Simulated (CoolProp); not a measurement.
R1123 at 474.24 K and 0.268 MPa is throttled through a valve to 0.146 MPa with no heat exchange. Each further row changes one setting.

Values from CoolProp's reference Helmholtz-energy equation of state, Akasaka 2020.

```
case                        temperature change (K)  final density (kg/m³)
--------------------------  ----------------------  ---------------------
as stated                                      [?]                    [?]
outlet pressure 0.0438 MPa                     [?]                    [?]
outlet pressure 0.19 MPa                      -0.3                    [?]
```

Problem. Fill in the missing entries.

Solution. 
- as stated, temperature change (K): -0.5
- as stated, final density (kg/m³): 3.05
- outlet pressure 0.0438 MPa, temperature change (K): -0.9
- outlet pressure 0.0438 MPa, final density (kg/m³): 0.914
- outlet pressure 0.19 MPa, final density (kg/m³): 3.97
